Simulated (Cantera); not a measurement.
Cantera run, input and output.

```python
import numpy as np
import cantera as ct

gas = ct.Solution("gri30.yaml")
gas.TPX = 523, 26000, {'C2H4': 1, 'O2': 3.9, 'N2': 14.6}
inlet = ct.Reservoir(gas, clone=True)
gas.equilibrate("HP")  # start burning
reactor = ct.IdealGasConstPressureReactor(gas, energy="on", clone=False)
exhaust = ct.Reservoir(gas, clone=True)
tau = [0.17, 0.072, 0.031, 0.013, 0.0056, 0.0024, 0.001, 0.00044, 0.00019, 8.1e-05, 3.4e-05, 1.5e-05, 6.3e-06][0]
for a, b in ((inlet, reactor), (reactor, exhaust)):
    ct.MassFlowController(a, b, mdot=lambda t: reactor.mass / tau)
net = ct.ReactorNet([reactor])
show = ['C2H4', 'O2', 'H', 'H2', 'NO', 'HCO', 'CO']

rows = []
print(f"{'tau/s':>10s}{'T/K':>9s}" + "".join(f"{s:>11s}" for s in show))
for tau in [0.17, 0.072, 0.031, 0.013, 0.0056, 0.0024, 0.001, 0.00044, 0.00019, 8.1e-05, 3.4e-05, 1.5e-05, 6.3e-06]:
    net.initial_time = 0.0
    net.advance(30 * tau)
    before = gas.X
    net.advance(40 * tau)
    drift = np.max(np.abs(gas.X - before) / (gas.X + 1e-9))
    rows.append([gas.T, *gas[show].X, drift])
    print(f"{tau:10.3e}{gas.T:9.1f}" + "".join(f"{x:11.3e}" for x in gas[show].X))
```

It prints:

```
     tau/s      T/K       C2H4         O2          H         H2         NO        HCO         CO
 1.700e-01   2198.0  1.495e-06  4.782e-02  8.656e-04  1.814e-03  2.072e-03  3.473e-08  9.266e-03
 7.200e-02   2163.2  2.834e-06  4.933e-02  1.412e-03  2.428e-03  1.164e-03  8.624e-08  1.200e-02
 3.100e-02   2110.4  5.100e-06  5.111e-02  2.456e-03  3.342e-03  5.647e-04  2.095e-07  1.570e-02
 1.300e-02   2041.6  9.478e-06  5.306e-02  4.225e-03  4.506e-03  2.407e-04  5.111e-07  1.991e-02
 5.600e-03   1967.7  1.811e-05  5.494e-02  6.616e-03  5.688e-03  1.097e-04  1.180e-06  2.380e-02
 2.400e-03   1893.0  3.702e-05  5.688e-02  9.422e-03  6.764e-03  5.717e-05  2.683e-06  2.742e-02
 1.000e-03   1820.8  8.410e-05  5.942e-02  1.202e-02  7.624e-03  3.217e-05  6.274e-06  3.149e-02
 4.400e-04   1757.6  2.019e-04  6.343e-02  1.313e-02  8.193e-03  1.878e-05  1.433e-05  3.727e-02
 1.900e-04   1681.3  6.212e-04  7.232e-02  1.153e-02  8.982e-03  9.634e-06  3.586e-05  4.825e-02
 8.100e-05    523.0  5.128e-02  2.000e-01  2.671e-26  2.152e-17  1.092e-21  9.034e-27  8.808e-17
 3.400e-05    523.0  5.128e-02  2.000e-01  1.595e-28  1.221e-19  6.197e-24  5.384e-29  5.000e-19
 1.500e-05    523.0  5.128e-02  2.000e-01  1.016e-29  7.715e-21  3.914e-25  3.429e-30  3.158e-20
 6.300e-06    523.0  5.128e-02  2.000e-01  6.442e-31  4.874e-22  2.473e-26  2.173e-31  1.995e-21
```

Detailed kinetics in Cantera: GRI-Mech 3.0 (53 species, 325 reactions). GRI-Mech 3.0 was tuned for natural gas; its chemistry of ethylene as a main component is partial and can be far from experiment.
